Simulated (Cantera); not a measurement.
Input: 1 mol CHF3, 0.21 mol H2, held at 1200 K and 0.100 bar.

Method: chemical equilibrium by Gibbs-energy minimisation in Cantera with the NASA 1993 tables (ideal gas, pure condensed phases). Candidate condensed phases: C, C6H6, C7H8, C8H18; 95 gas species. Gases not in the tables: C2F6 and larger saturated fluorocarbons. Equilibrium is a limit: real reactors are often held back by kinetics, nucleation or transport.

Base state: HF 0.782, CF4 0.218 (mole fractions); condensed: C(graphite).

Task: What changes in the equilibrium state with this change: H2 from 0.21 to 5 mol?

Result: 
| species | before | after |
|---|---|---|
| H2 | 4.53e-9 | 0.571 |
| HF | 0.782 | 0.429 |
| CH4 | <1e-9 | 0.000514 |
| CF4 | 0.218 | <1e-9 |
| C(graphite), mol | 0.605 | 0.996 |
